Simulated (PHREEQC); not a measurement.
0.19 g of hydrous ferric oxide (600 m²/g; 0.2 weak and 0.005 strong sites per Fe, Dzombak-Morel constants, diffuse double layer) in 1 kg of water with 0.005 mol/kgw of an inert sodium salt and 5.5e-06 mol NaF and 1.1e-05 mol CuSO4, at 25 °C; the pH is set by adding NaOH or the inert anion's acid. Oxygen is held at 0.21 atm. CO2 from the air is kept out. Nothing may precipitate in this run.

The series has 17 steps of pH, from 4 to 12.

Computed with PHREEQC (ion-association model, wateq4f.dat).

Task: Near which pH is half of the F sorbed, and on which side is more sorbed?

Result: Near pH 6.0, with more sorbed at lower pH.

Task: Near which pH is half of the S sorbed, and on which side is more sorbed?

Result: Near pH 6.6, with more sorbed at lower pH.

Task: Near which pH is half of the Cu sorbed, and on which side is more sorbed?

Result: Near pH 5.1, with more sorbed at higher pH.

The database's constant for dissolved Cu(OH)2 is higher than later reviews accept.
